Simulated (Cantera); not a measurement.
What does this Cantera script print?

```python
import numpy as np
import cantera as ct

gas_names = """
    C CCL CCL2 CCL3 CCL4 CH CHCL CHCL3 CH2 CH2CL2 CH3 CH3CL CH4 C2 C2CL2 C2CL4 C2CL6 C2H C2HCL
    C2H2,acetylene C2H2,vinylidene C2H3,vinyl C2H4 C2H5 C2H6 C3 C3H3,propargyl C3H4,allene C3H4,propyne
    C3H4,cyclo- C3H5,allyl C3H6,propylene C3H6,cyclo- C3H7,n-propyl C3H7,i-propyl C3H8 C4 C4H2
    C4H4,1,3-cyclo- C4H6,butadiene C4H6,2-butyne C4H6,cyclo- C4H8,1-butene C4H8,cis2-buten
    C4H8,tr2-butene C4H8,isobutene C4H8,cyclo- C4H9,n-butyl C4H9,i-butyl C4H9,s-butyl C4H9,t-butyl
    C4H10,isobutane C4H10,n-butane C5 C5H6,1,3cyclo- C5H8,cyclo- C5H10,1-pentene C5H10,cyclo-
    C5H11,pentyl C5H11,t-pentyl C5H12,n-pentane C5H12,i-pentane CH3C(CH3)2CH3 C6H2 C6H5,phenyl C6H6
    C6H10,cyclo- C6H12,1-hexene C6H12,cyclo- C6H13,n-hexyl C7H7,benzyl C7H8 C7H14,1-heptene
    C7H15,n-heptyl C7H16,n-heptane C8H8,styrene C8H10,ethylbenz C8H16,1-octene C8H17,n-octyl
    C8H18,isooctane C8H18,n-octane C9H19,n-nonyl C10H8,naphthale C10H21,n-decyl C12H9,o-bipheny
    C12H10,bipheny CL CL2 H HCL H2 Si SiC SiC2 SiC4H12 SiCL SiCL2 SiCL3 SiCL4 SiH SiHCL3 SiH2 SiH2CL2
    SiH3 SiH3CL SiH4 Si2 Si2C Si3
""".split()
cond_names = """
    C(gr) C6H6(L) C7H8(L) C8H18(L),n-octa Si(cr) Si(L) SiC(b)
""".split()


def load(file, names, dense=False):
    # The tables refer to 1 bar. Condensed volumes are neglected.
    table = {s.name: s for s in ct.Species.list_from_file(file)}
    out = []
    for n in names:
        d = dict(table[n].input_data)
        d["thermo"] = dict(d["thermo"], **{"reference-pressure": 1e5})
        if dense:
            d["equation-of-state"] = {"model": "constant-volume", "density": "1e6 g/cm^3"}
        out.append(ct.Species.from_dict(d))
    return out


gas = ct.Solution(thermo="ideal-gas", species=load("nasa_gas.yaml", gas_names))
cond = {s.name: ct.Solution(thermo="fixed-stoichiometry", species=[s], name=s.name)
        for s in load("nasa_condensed.yaml", cond_names, dense=True)}
atoms = {
    'SiH4': {'Si': 1, 'H': 4},
    'HCl': {'H': 1, 'CL': 1},
    'H2': {'H': 2},
    'C3H8': {'C': 3, 'H': 8},
}
top_T = {'C(gr)': 4500, 'SiC(b)': 3050}  # K; cautious upper limits of use, not melting points


def equilibrate(T, P, feed):
    n = {}
    for name, mol in feed.items():
        for a, k in atoms[name].items():
            n[a] = n.get(a, 0.0) + k * mol
    gas.TPX = T, P, n
    mass = sum(n.values()) * gas.mean_molecular_weight
    gas.equilibrate("TP")
    valid = [c for c in cond.values() if c.min_temp <= T <= top_T.get(c.name, c.max_temp)]
    mix = ct.Mixture([(gas, mass / gas.mean_molecular_weight)] + [(c, 0.0) for c in valid])
    mix.T, mix.P = T, P
    mix.equilibrate("TP", solver="vcs", rtol=1e-11, max_steps=5000)
    return mix


results = []
feed = {'SiH4': 1, 'HCl': 2, 'H2': 24, 'C3H8': 0.37}  # mol
P = 13332.2  # Pa
for T in [1050, 1075, 1100, 1125, 1150, 1175, 1200, 1225, 1250, 1275, 1300]:
    mix = equilibrate(T, P, feed)
    results.append((T, P, feed, dict(zip(mix.species_names, mix.species_moles))))
    x = sorted(zip(gas.X, gas.species_names), reverse=True)
    print(f"T = {T:g} K  P = {P:g} Pa  gas = {mix.phase_moles(0):.4g} mol")
    print("   x: " + "  ".join(f"{s} {v:.3e}" for v, s in x if v > 1e-06))
    print("   condensed (mol): " + ("  ".join(f"{mix.phase(i).name} {mix.phase_moles(i):.4g}"
          for i in range(1, mix.n_phases) if mix.phase_moles(i) > 1e-12) or "none"))
```

It prints:

```
T = 1050 K  P = 13332.2 Pa  gas = 29.27 mol
   x: H2 9.311e-01  HCL 6.166e-02  CH4 5.495e-03  SiCL4 1.475e-03  SiHCL3 2.312e-04  SiCL3 2.105e-05  SiCL2 5.444e-06  SiH2CL2 4.132e-06
   condensed (mol): SiC(b) 0.9492
T = 1075 K  P = 13332.2 Pa  gas = 29.31 mol
   x: H2 9.300e-01  HCL 6.413e-02  CH4 4.831e-03  SiCL4 8.883e-04  SiHCL3 1.601e-04  SiCL3 1.937e-05  SiCL2 6.690e-06  SiH2CL2 3.373e-06
   condensed (mol): SiC(b) 0.9684
T = 1100 K  P = 13332.2 Pa  gas = 29.34 mol
   x: H2 9.296e-01  HCL 6.562e-02  CH4 4.135e-03  SiCL4 5.338e-04  SiHCL3 1.115e-04  SiCL3 1.771e-05  SiCL2 8.173e-06  SiH2CL2 2.793e-06
   condensed (mol): C(gr) 0.00844  SiC(b) 0.9802
T = 1125 K  P = 13332.2 Pa  gas = 29.37 mol
   x: H2 9.298e-01  HCL 6.642e-02  CH4 3.326e-03  SiCL4 3.382e-04  SiHCL3 8.223e-05  SiCL3 1.691e-05  SiCL2 1.040e-05  SiH2CL2 2.453e-06
   condensed (mol): C(gr) 0.02554  SiC(b) 0.9868
T = 1150 K  P = 13332.2 Pa  gas = 29.39 mol
   x: H2 9.301e-01  HCL 6.692e-02  CH4 2.699e-03  SiCL4 2.152e-04  SiHCL3 6.072e-05  SiCL3 1.599e-05  SiCL2 1.299e-05  SiH2CL2 2.151e-06
   condensed (mol): C(gr) 0.03968  SiC(b) 0.991
T = 1175 K  P = 13332.2 Pa  gas = 29.41 mol
   x: H2 9.303e-01  HCL 6.724e-02  CH4 2.210e-03  SiCL4 1.382e-04  SiHCL3 4.509e-05  SiCL2 1.599e-05  SiCL3 1.504e-05  SiH2CL2 1.887e-06
   condensed (mol): C(gr) 0.05136  SiC(b) 0.9936
T = 1200 K  P = 13332.2 Pa  gas = 29.42 mol
   x: H2 9.306e-01  HCL 6.743e-02  CH4 1.824e-03  SiCL4 8.991e-05  SiHCL3 3.376e-05  SiCL2 1.944e-05  SiCL3 1.412e-05  SiH2CL2 1.659e-06
   condensed (mol): C(gr) 0.061  SiC(b) 0.9953
T = 1225 K  P = 13332.2 Pa  gas = 29.43 mol
   x: H2 9.308e-01  HCL 6.755e-02  CH4 1.517e-03  SiCL4 5.933e-05  SiHCL3 2.551e-05  SiCL2 2.340e-05  SiCL3 1.325e-05  SiH2CL2 1.464e-06
   condensed (mol): C(gr) 0.06896  SiC(b) 0.9964
T = 1250 K  P = 13332.2 Pa  gas = 29.44 mol
   x: H2 9.310e-01  HCL 6.762e-02  CH4 1.271e-03  SiCL4 3.972e-05  SiCL2 2.791e-05  SiHCL3 1.946e-05  SiCL3 1.245e-05  SiH2CL2 1.297e-06  H 1.277e-06
   condensed (mol): C(gr) 0.07554  SiC(b) 0.997
T = 1275 K  P = 13332.2 Pa  gas = 29.45 mol
   x: H2 9.312e-01  HCL 6.766e-02  CH4 1.071e-03  SiCL2 3.304e-05  SiCL4 2.699e-05  SiHCL3 1.499e-05  SiCL3 1.171e-05  H 1.948e-06  SiH2CL2 1.154e-06
   condensed (mol): C(gr) 0.081  SiC(b) 0.9974
T = 1300 K  P = 13332.2 Pa  gas = 29.45 mol
   x: H2 9.313e-01  HCL 6.768e-02  CH4 9.094e-04  SiCL2 3.882e-05  SiCL4 1.860e-05  SiHCL3 1.166e-05  SiCL3 1.103e-05  H 2.924e-06  SiH2CL2 1.031e-06
   condensed (mol): C(gr) 0.08556  SiC(b) 0.9976
```

These are equilibrium values from Cantera (NASA tables, ideal gas, pure condensed phases), not measurements of a reactor. The tables' values for SiCl3 are old estimates; treat these amounts as uncertain.
